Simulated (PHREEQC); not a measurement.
PHREEQC input (ion-association model, phreeqc.dat):

```
SOLUTION 1
  temp 25
  units mmol/kgw
  pH 7 charge
  Cl 0.46
  Na 0.59
END
USE solution 1
INCREMENTAL_REACTIONS true
KINETICS 1
  Pyrite
    -m0 2.4
    -parms 0.7 0.67 0.5 -0.11
  -steps 250000 250000 250000 250000 250000 250000 250000 250000 250000 250000 250000 250000 250000 250000 250000 250000
  -cvode true
EQUILIBRIUM_PHASES 1
  O2(g) -0.68 10
SELECTED_OUTPUT 1
  -reset false
  -pH true
  -pe true
  -ionic_strength true
  -water true
  -kinetic_reactants Pyrite
  -totals Cl Fe Na S Fe(2) Fe(3) S(-2) S(6)
  -molalities H+ Na+ Fe+2 Cl- SO4-2 OH- O2 HSO4- S-2 HS-
    H2S NaOH NaSO4- FeOH+ Fe(OH)3- FeCl+ FeSO4 FeHSO4+ Fe(HS)2 Fe(HS)3-
    Fe+3 FeOH+2 Fe(OH)2+ Fe(OH)3 Fe(OH)4- Fe(OH)2 Fe2(OH)2+4 Fe3(OH)4+5 FeCl+2 FeCl2+
    FeCl3 FeSO4+ FeHSO4+2 Fe(SO4)2-
  -saturation_indices Pyrite Hematite Halite
PRINT
  -reset false
END
```

Selected output (columns that matter, 16 of 16 rows; time (s) added in front):

```
time (s)	pH	mu	Cl	Fe	Na	S	m_H+	m_Na+	m_Cl-	si_Pyrite	si_Hematite	si_Halite	k_Pyrite	dk_Pyrite
250000	3.0221	0.0043833	0.00046001	0.00076581	0.00059001	0.0015316	0.0010144	0.00058753	0.00045945	-224.27	13.159	-8.2006	2.3992	-0.0007658
500000	2.8328	0.0066728	0.00046001	0.001425	0.00059001	0.00285	0.0015875	0.00058635	0.00045898	-223.49	12.522	-8.2149	2.3986	-0.00065919
750000	2.7188	0.0085904	0.00046001	0.0020595	0.00059001	0.0041191	0.0020811	0.00058544	0.00045864	-223.06	12.067	-8.2248	2.3979	-0.00063449
1e+06	2.6355	0.010332	0.00046001	0.0026779	0.00059002	0.0053558	0.0025372	0.00058466	0.00045836	-222.77	11.708	-8.2327	2.3973	-0.00061835
1.25e+06	2.5696	0.011967	0.00046002	0.0032842	0.00059002	0.0065684	0.0029688	0.00058396	0.00045813	-222.55	11.411	-8.2395	2.3967	-0.00060627
1.5e+06	2.515	0.013527	0.00046002	0.0038809	0.00059002	0.0077617	0.0033817	0.00058334	0.00045793	-222.37	11.158	-8.2454	2.3961	-0.00059661
1.75e+06	2.4685	0.015031	0.00046002	0.0044695	0.00059003	0.008939	0.0037794	0.00058277	0.00045775	-222.22	10.938	-8.2506	2.3955	-0.00058857
2e+06	2.428	0.016489	0.00046002	0.0050512	0.00059003	0.010102	0.0041639	0.00058224	0.00045759	-222.09	10.745	-8.2555	2.3949	-0.0005817
2.25e+06	2.3921	0.017909	0.00046003	0.005627	0.00059003	0.011254	0.0045369	0.00058174	0.00045744	-221.98	10.572	-8.2599	2.3944	-0.0005757
2.5e+06	2.3601	0.019297	0.00046003	0.0061975	0.00059004	0.012395	0.0048997	0.00058128	0.0004573	-221.88	10.416	-8.264	2.3938	-0.0005704
2.75e+06	2.331	0.020656	0.00046003	0.0067632	0.00059004	0.013526	0.0052531	0.00058084	0.00045717	-221.79	10.275	-8.2679	2.3932	-0.00056565
3e+06	2.3045	0.02199	0.00046003	0.0073246	0.00059004	0.014649	0.0055981	0.00058042	0.00045704	-221.71	10.145	-8.2715	2.3927	-0.00056135
3.25e+06	2.2802	0.023301	0.00046003	0.0078821	0.00059004	0.015764	0.0059353	0.00058003	0.00045692	-221.64	10.026	-8.2749	2.3921	-0.00055742
3.5e+06	2.2577	0.024592	0.00046004	0.008436	0.00059005	0.016872	0.0062653	0.00057966	0.00045681	-221.57	9.915	-8.2781	2.3916	-0.00055381
3.75e+06	2.2368	0.025864	0.00046004	0.0089865	0.00059005	0.017973	0.0065887	0.0005793	0.0004567	-221.51	9.812	-8.2812	2.391	-0.00055048
4e+06	2.2173	0.02712	0.00046004	0.009534	0.00059005	0.019068	0.0069059	0.00057895	0.00045659	-221.45	9.7158	-8.2842	2.3905	-0.00054738
```

Along this series the solution becomes supersaturated in solids that the run did not let form, among them Hematite.
